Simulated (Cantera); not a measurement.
# Equilibrium for sublimation and decomposition of ceramics: Si3N4 + C + N2

A closed system holds: 1 mol Si3N4, 0.29 mol C, 0.86 mol N2.

Method: chemical equilibrium by Gibbs-energy minimisation in Cantera with the NASA 1993 tables (ideal gas, pure condensed phases). Candidate condensed phases: C, Si, SiC, Si3N4; 20 gas species. Mutual solubility and eutectic melting of coexisting phases are not modelled. Rates play no part.

Map the stable condensed phases over T = 1648, 1723, 1798, 1873, 1948, 2023, 2098, 2173, 2248, 2323, 2398, 2473, 2548 K and P in Pa = 1, 10, 100, 1000, 10000, 100000, 1000000.


```
T in K \ P in Pa
               1      10     100    1000   10000  100000 1000000
   2548        A       A       A       A       B       B       B
   2473        A       A       A       C       B       B       B
   2398        A       A       A       B       B       B       B
   2323        A       A       A       B       B       B       D
   2248        A       A       E       B       B       B       D
   2173        A       A       B       B       B       B       D
   2098        A       E       B       B       B       D       D
   2023        E       E       B       B       B       D       D
   1948        E       B       B       B       D       D       F
   1873        E       B       B       B       D       D       F
   1798        B       B       B       D       D       D       F
   1723        B       B       B       D       D       D       F
   1648        B       B       D       D       D       F       F
```
A: gas only; B: Si + SiC; C: Si; D: SiC + Si3N4; E: SiC; F: C + Si3N4.
